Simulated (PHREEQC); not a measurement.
Predominance of Ag at 25 °C: total Ag 0.0002 mol/kgw, in an inert sodium salt; pH is set by adding NaOH or an inert acid, and the ionic strength runs from 0.011 to 0.15 mol/kgw over the map. No CO2 enters from the air. The second axis is pe, inside the stability field of water, with full redox equilibrium. Solids allowed: Ag2O, AgMetal. Others were left out.  Each point names the form that holds most of the Ag.

All values are PHREEQC results (ion-association model, wateq4f.dat), not measurements.

Q: Which form predominates at each of these points? (1) pH 2, pe 6.5 (Eh 0.38 V); (2) pH 1, pe 17 (Eh 1.01 V); (3) pH 7, pe 11 (Eh 0.65 V); (4) pH 8, pe -2.5 (Eh -0.15 V).

A: (1) AgMetal (solid); (2) Ag+; (3) Ag+; (4) AgMetal (solid).

Phases and species missing from the database can't appear, and slow reactions may keep a real system off this map.
